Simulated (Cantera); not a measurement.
Standard-state values (1 bar) from the NASA 1993 polynomials, evaluated with Cantera. Values are per mole of reaction as written; species without (g) are pure solids or liquids, kept so even where they would boil at 1 bar.

Q: Between 823 and 1523 K, where is each reaction favourable under standard conditions?
- N2O(g) + 6 CsOH = 3 H2O(g) + 2 NO2(g) + 6 Cs(g)

A: 
- N2O(g) + 6 CsOH = 3 H2O(g) + 2 NO2(g) + 6 Cs(g): ΔG° is 1262 kJ at 823 K and 643 kJ at 1523 K; it stays positive (K < 1). ΔH° is 1915 kJ and ΔS° 835 J/K at 1523 K.
